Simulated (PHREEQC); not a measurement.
PHREEQC input (ion-association model, wateq4f.dat):

```
SOLUTION_SPECIES
  PO4-3 + 3H+ = H3PO4  # constants of phreeqc.dat
    -log_k 21.721
    -delta_h -10.1 kJ
SOLUTION 1
  temp 20
  units mol/kgw
  pH 7 charge
  F 0.340216
  N(-3) 0.170072
  Si 3.6e-05
  P 0.28
  S(6) 0.0015
END
```

Output (species under 1e-10 mol/kgw left out):

```
Initial solution 1.

-----------------------------Solution composition------------------------------

	Elements           Molality       Moles

	F                 3.402e-01   3.402e-01
	N(-3)             1.701e-01   1.701e-01
	P                 2.800e-01   2.800e-01
	S(6)              1.500e-03   1.500e-03
	Si                3.600e-05   3.600e-05

----------------------------Description of solution----------------------------

                                       pH  =   2.058      Charge balance
                                       pe  =   4.000
                        Activity of water  =   0.988
                 Ionic strength (mol/kgw)  =   1.813e-01
                       Mass of water (kg)  =   1.000e+00
                 Total alkalinity (eq/kg)  =  -4.531e-01
                       Temperature (°C)  =  20.00
                  Electrical balance (eq)  =   3.975e-16
 Percent error, 100*(Cat-|An|)/(Cat+|An|)  =   0.00
                               Iterations  =  21
                                  Total H  = 1.127057e+02
                                  Total O  = 5.663222e+01

----------------------------Distribution of species----------------------------

                                               Log       Log       Log    mole V
   Species          Molality    Activity  Molality  Activity     Gamma  cm³/mol

   H+              1.091e-02   8.757e-03    -1.962    -2.058    -0.095      0.00
   H2O             5.551e+01   9.878e-01     1.744    -0.005     0.000     18.05
F             3.402e-01
   HF              1.514e-01   1.579e-01    -0.820    -0.802     0.018     (0)
   H2F2            7.446e-02   7.763e-02    -1.128    -1.110     0.018     (0)
   F-              1.834e-02   1.314e-02    -1.737    -1.881    -0.145     (0)
   HF2-            1.065e-02   7.635e-03    -1.973    -2.117    -0.145     (0)
   SiF6-2          3.600e-05   1.119e-05    -4.444    -4.951    -0.507     (0)
N(-3)         1.701e-01
   NH4+            1.696e-01   1.276e-01    -0.771    -0.894    -0.124     (0)
   NH4SO4-         5.072e-04   3.788e-04    -3.295    -3.422    -0.127     (0)
   NH3             5.796e-09   5.796e-09    -8.237    -8.237     0.000     (0)
P             2.800e-01
   H2PO4-          1.492e-01   1.124e-01    -0.826    -0.949    -0.123     (0)
   H3PO4           1.308e-01   1.364e-01    -0.883    -0.865     0.018     (0)
   HPO4-2          2.491e-06   7.746e-07    -5.604    -6.111    -0.507     (0)
S(6)          1.500e-03
   SO4-2           7.537e-04   2.304e-04    -3.123    -3.637    -0.515     (0)
   NH4SO4-         5.072e-04   3.788e-04    -3.295    -3.422    -0.127     (0)
   HSO4-           2.391e-04   1.763e-04    -3.621    -3.754    -0.132     (0)
Si            3.600e-05
   SiF6-2          3.600e-05   1.119e-05    -4.444    -4.951    -0.507     (0)

------------------------------Saturation indices-------------------------------

  Phase               SI** log IAP   log K(293 K,   1 atm)

  Chalcedony      -12.22    -15.83   -3.61  SiO2
  Cristobalite    -12.17    -15.83   -3.66  SiO2
  H2(g)           -12.12    -15.24   -3.13  H2
  H2O(g)           -1.65     -0.01    1.64  H2O
  NH3(g)          -10.11     -8.24    1.87  NH3
  O2(g)           -60.69    -63.55   -2.85  O2
  Quartz          -11.77    -15.83   -4.06  SiO2
  Silicagel       -12.75    -15.83   -3.07  SiO2
  SiO2(a)         -13.07    -15.83   -2.75  SiO2

**For a gas, SI = log10(fugacity). Fugacity = pressure * phi / 1 atm.
  For ideal gases, phi = 1.
```

Precipitation was switched off in this run. Species that the database lacks are ignored. wateq4f.dat counts part of the HF as a dimer, H2F2, which phreeqc.dat doesn't know; its constant is uncertain. H3PO4, which wateq4f.dat lacks, is added to it with the constant of phreeqc.dat. SiF6-2 is the database's only silicon fluoride. Rows of some solids may be left out of the saturation table. The pe isn't typed and stays at its default of 4, so the indices of metals, sulfur and redox gases mean little.
